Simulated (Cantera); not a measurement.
Input: 1 mol Al, a varied amount of CO, 1.3 mol N2, equilibrated at 3.50 mbar.

These are equilibrium values from Cantera (NASA tables, ideal gas, pure condensed phases), not measurements of a reactor. Candidate condensed phases: Al, AlN, Al2O3, C; 32 gas species. Mutual solubility and eutectic melting of coexisting phases are not modelled. Condensed phases not in the tables: aluminium oxynitride. Equilibrium is a limit: real reactors are often held back by kinetics, nucleation or transport.

Q: What condenses at these points (T in °C, n(CO) in mol): (1677, 1.1); (377, 0.66); (1377, 3.7); (1377, 2.8); (977, 2.8); (377, 5.5); (677, 0.22)?

A: 
```csv
T (°C),n(CO) in mol,condensed phases,Al condensed (%)
1677,1.1,AlN + C,87.5
377,0.66,AlN + Al2O3 + C,100.0
1377,3.7,AlN,100.0
1377,2.8,AlN,100.0
977,2.8,Al2O3 + C,100.0
377,5.5,Al2O3 + C,100.0
677,0.22,AlN + Al2O3 + C,100.0
```
